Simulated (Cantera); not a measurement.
A closed system holds: 1 mol Si, 9.9 mol HBr, at 0.940 bar.

Method: chemical equilibrium by Gibbs-energy minimisation in Cantera with the NASA 1993 tables (ideal gas, pure condensed phases). Candidate condensed phases: Br2, Si; 19 gas species. The tables' values for SiBr3 are old estimates; treat these amounts as uncertain. Rates play no part. All values below are at 1550 K.

Base state: HBr 0.684, H2 0.202, SiBr4 0.0850, SiBr2 0.0143, SiBr3 0.00872, Br 0.00414, SiHBr3 0.00194, Br2 0.000108 (mole fractions); condensed: gas only.

Q: What changes in the equilibrium state with this change: pressure from 0.940 bar to 1.90 Pa?

A: 
| species | before | after |
|---|---|---|
| Br | 0.00414 | 0.356 |
| HBr | 0.684 | 0.299 |
| H2 | 0.202 | 0.258 |
| SiBr4 | 0.0850 | 1.47e-6 |
| SiBr2 | 0.0143 | 0.0818 |
| Si | <1e-9 | 0.000161 |
| SiHBr3 | 0.00194 | 9.79e-8 |
| SiH2Br2 | 2.12e-5 | 3.15e-9 |
| SiBr | 2.37e-7 | 0.000781 |
| H | 1.46e-5 | 0.00367 |
The tables' values for SiBr, SiBr3 are old estimates; treat these amounts as uncertain.
